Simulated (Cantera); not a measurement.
A freely propagating, adiabatic, planar premixed flame of C2H6 : O2 : N2 = 1 : 2.5 : 9.25 (molar parts), equivalence ratio 1.4, unburnt at 348 K and 0.430 bar; mixture-averaged transport, grid criteria slope 0.08 and curve 0.16, no radiation.

Computed with Cantera and GRI-Mech 3.0 (53 species, 325 reactions). Burning velocities carry a grid error of a few per cent, more on coarse grids.

Q: What does this change do: inlet temperature 348 to 573 K?

A: 
```tsv
quantity	before	after
laminar burning velocity	44.1 cm/s	113 cm/s
thermal thickness	0.937 mm	0.724 mm
peak x(H2O2)	8.64e-5	6.32e-5
peak x(C2H2)	0.00395	0.00447
peak x(HCN)	3.61e-5	3.84e-5
```

Q: What does this change do: inlet temperature 348 to 525 K?

A: 
```csv
quantity,before,after
laminar burning velocity,44.1 cm/s,94.4 cm/s
thermal thickness,0.937 mm,0.755 mm
peak x(H2O2),8.64e-5,6.61e-5
peak x(C2H2),0.00395,0.00435
peak x(HCN),3.61e-5,3.78e-5
```
